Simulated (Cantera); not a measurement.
Input: 1 mol SiC, 0.018 mol H2O, 160 mol N2, a varied amount of O2, held at 2.90 Pa.

These are equilibrium values from Cantera (NASA tables, ideal gas, pure condensed phases), not measurements of a reactor. Candidate condensed phases: C, C6H6, C7H8, C8H18, H2O, Si, SiC, SiO2, Si2N2O, Si3N4; 151 gas species. N2 is the only nitrogen source here; it is nearly inert below about 1500 K, so the nitride shown seldom forms there in practice. Mutual solubility and eutectic melting of coexisting phases are not modelled. The numbers say what is thermodynamically allowed, not how fast it happens.

Stable condensed phases, one row left out:

```
T in °C \ n(O2) in mol
         0.043  0.12   0.2  0.28  0.36  0.44  0.51  0.59  0.67
   1902      A     A     A     A     B     B     B     B     B
   1802      A     A     A     A     A     B     B     B     B
   1702      A     A     A     A     A     A     B     B     B
   1502      C     C     D     D     D     D     D     B     B
   1402      D     D     D     D     D     D     D     D     D
   1302      D     D     D     D     D     D     D     D     D
   1202      D     D     D     D     D     D     D     D     D
   1102      D     D     E     E     E     E     E     E     E
```

A: C; B: gas only; C: C + SiC; D: SiC; E: SiC + Si2N2O.

Task: Give the row for 1602 °C.

Result: 0.043: C; 0.12: C; 0.2: C; 0.28: C; 0.36: C; 0.44: C; 0.51: gas only; 0.59: gas only; 0.67: gas only.
